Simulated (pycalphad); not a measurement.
Computed with pycalphad from the COST 507 light-alloy database (1999), at 1 atm. No gas phase is included, though pure Mg would boil below 1650 K. These are 1990s assessments: newer ones move some temperatures and phases. Kinetics are ignored, which matters at the lower temperatures.

Question: How does the equilibrium phase assembly of Mg-2.61Si-5.43Cu (at.%) change on cooling from 1650 K to 350 K?

Answer: 
```
T (K)          phases above          phases below
-----  --------------------  --------------------
917.8                liquid        liquid + MG2SI
867.2        liquid + MG2SI  hcp + liquid + MG2SI
751.5  hcp + liquid + MG2SI   CUMG2 + hcp + MG2SI
```
Changes were sought between steps of 50 K, so a narrower field can be missed.

Database names, with the compositions (at.%) that they take in these runs: MG2SI: Mg 67 Si 33; CUMG2: Mg 67 Cu 33.
